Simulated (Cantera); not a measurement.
Source: NASA polynomial tables (part measured, part estimated), evaluated in Cantera. Values are per mole of reaction as written; species without (g) are pure solids or liquids, kept so even where they would boil at 1 bar. TiN: taken at fixed stoichiometry.

6 TiN + 5 NO₂(g) → 2 Ti₃O₅ + 11 N(g), with ΔH° = 2136.3 kJ and ΔS° = 563.6 J/K at 300 K.

Problem. How far is the shortcut ΔG° ≈ ΔH°(300 K) − T·ΔS°(300 K) from the full temperature-dependent value at 1023, 1073, 1123, 1173, 1223 K?

Solution. 
```json
[
 {"T (K)": "1023", "shortcut (kJ)": "1559.7", "full (kJ)": "1468.8", "difference (kJ)": "90.9", "difference in log10 K": "-4.64"},
 {"T (K)": "1073", "shortcut (kJ)": "1531.5", "full (kJ)": "1431.6", "difference (kJ)": "99.9", "difference in log10 K": "-4.86"},
 {"T (K)": "1123", "shortcut (kJ)": "1503.4", "full (kJ)": "1394.3", "difference (kJ)": "109.0", "difference in log10 K": "-5.07"},
 {"T (K)": "1173", "shortcut (kJ)": "1475.2", "full (kJ)": "1356.9", "difference (kJ)": "118.3", "difference in log10 K": "-5.27"},
 {"T (K)": "1223", "shortcut (kJ)": "1447.0", "full (kJ)": "1319.3", "difference (kJ)": "127.7", "difference in log10 K": "-5.46"}
]
```
The shortcut ignores the heat-capacity change of the reaction.
